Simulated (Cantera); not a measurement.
Input: 1 mol CHF3, 2.4 mol H2, 0.64 mol F2, at 1775 °C and 0.0368 Torr.

Method: chemical equilibrium by Gibbs-energy minimisation in Cantera with the NASA 1993 tables (ideal gas, pure condensed phases). Candidate condensed phases: C, C6H6, C7H8, C8H18; 95 gas species. Equilibrium is a limit: real reactors are often held back by kinetics, nucleation or transport.

Base state: HF 0.807, H 0.0983, H2 0.0943, F 0.000419, C2H2 (acetylene) 9.89e-5 (mole fractions); condensed: C(graphite).

What changes in the equilibrium state with this change: H2 from 2.4 to 0.14 mol?


```
species             before     after
----------------  --------  --------
F                 0.000419     0.581
HF                   0.807     0.327
CF2                4.52e-8    0.0871
H                   0.0983   2.87e-5
H2                  0.0943   8.01e-9
CF4                  <1e-9   0.00137
CF3                  <1e-9  0.000340
C2H2 (acetylene)   9.89e-5     <1e-9
C(graphite), mol     0.999     0.639
```
Gases not in the tables: C2F6 and larger saturated fluorocarbons.
